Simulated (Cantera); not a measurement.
Source: NASA polynomial tables (part measured, part estimated), evaluated in Cantera. Values are per mole of reaction as written; species without (g) are pure solids or liquids, kept so even where they would boil at 1 bar. ZrN: taken at fixed stoichiometry.

Task: Between 848 and 1223 K, where is each reaction favourable under standard conditions?
- 4 H(g) + Zr + NO2(g) ⇌ 2 H2O(g) + ZrN
- Zr + 2 H2O(g) ⇌ 4 H(g) + ZrO2(g)

Result: 
- 4 H(g) + Zr + NO2(g) ⇌ 2 H2O(g) + ZrN: ΔG° is -1470 kJ at 848 K and -1333 kJ at 1223 K; it stays negative (K > 1). ΔH° is -1790 kJ and ΔS° -373 J/K at 1223 K.
- Zr + 2 H2O(g) ⇌ 4 H(g) + ZrO2(g): ΔG° is 789 kJ at 848 K and 654 kJ at 1223 K; it stays positive (K < 1). ΔH° is 1095 kJ and ΔS° 360 J/K at 1223 K.
